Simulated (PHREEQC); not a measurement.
Part of a PHREEQC output (ion-association model, wateq4f.dat) (species under 1e-09 mol/kgw left out):

```
Initial solution 1.

-----------------------------Solution composition------------------------------

	Elements           Molality       Moles

	F                 1.802e-01   1.802e-01
	N(-3)             6.001e-02   6.001e-02
	Si                3.000e-02   3.000e-02

----------------------------Description of solution----------------------------

                                       pH  =   3.170      Charge balance
                                       pe  =   4.000
                        Activity of water  =   0.998
                 Ionic strength (mol/kgw)  =   8.950e-02
                       Mass of water (kg)  =   1.000e+00
                 Total alkalinity (eq/kg)  =  -1.202e-01
                       Temperature (°C)  =  55.00
                  Electrical balance (eq)  =   5.060e-12
 Percent error, 100*(Cat-|An|)/(Cat+|An|)  =   0.00
                               Iterations  =  13
                                  Total H  = 1.112633e+02
                                  Total O  = 5.551153e+01

----------------------------Distribution of species----------------------------

                                               Log       Log       Log    mole V
   Species          Molality    Activity  Molality  Activity     Gamma  cm³/mol

   H+              8.217e-04   6.754e-04    -3.085    -3.170    -0.085      0.00
   H2O             5.551e+01   9.983e-01     1.744    -0.001     0.000     18.28
F             1.802e-01
   SiF6-2          2.867e-02   1.062e-02    -1.543    -1.974    -0.431     (0)
   HF              4.552e-03   4.647e-03    -2.342    -2.333     0.009     (0)
   F-              3.416e-03   2.593e-03    -2.466    -2.586    -0.120     (0)
   HF2-            6.947e-05   5.273e-05    -4.158    -4.278    -0.120     (0)
   H2F2            1.761e-05   1.798e-05    -4.754    -4.745     0.009     (0)
N(-3)         6.001e-02
   NH4+            6.001e-02   4.660e-02    -1.222    -1.332    -0.110     (0)
   NH3             2.675e-07   2.675e-07    -6.573    -6.573     0.000     (0)
Si            3.000e-02
   SiF6-2          2.867e-02   1.062e-02    -1.543    -1.974    -0.431     (0)
   H4SiO4          1.327e-03   1.355e-03    -2.877    -2.868     0.009     (0)

------------------------------Saturation indices-------------------------------

  Phase               SI** log IAP   log K(328 K,   1 atm)

  Chalcedony        0.37     -2.87   -3.23  SiO2
  Cristobalite      0.35     -2.87   -3.22  SiO2
  H2(g)           -14.34    -17.61   -3.27  H2
  H2O(g)           -0.81     -0.00    0.80  H2O
  NH3(g)           -7.80     -6.57    1.22  NH3
  O2(g)           -45.32    -48.37   -3.05  O2
  Quartz            0.71     -2.87   -3.58  SiO2
  Silicagel        -0.15     -2.87   -2.72  SiO2
  SiO2(a)          -0.38     -2.87   -2.49  SiO2

**For a gas, SI = log10(fugacity). Fugacity = pressure * phi / 1 atm.
  For ideal gases, phi = 1.
```

### Question
What share of the F does its main species hold, and what mean charge does dissolved F carry?

### Answer
SiF6-2 holds 95 % of the F; over all its species the charge per F is -0.34.

No solid was allowed to form. Saturation is exceeded, for instance for Quartz (slow to form), Chalcedony (slow to form); the values hold only as long as no solid forms. Away from 25 °C the constants follow the database's enthalpies or fits; those with neither stay at their 25 °C values. SiF6-2 is the database's only silicon fluoride. Rows of some solids may be left out of the saturation table. The pe isn't typed and stays at its default of 4, so the indices of metals, sulfur and redox gases mean little. Solids whose constants lack an enthalpy keep their 25 °C log K in the table.
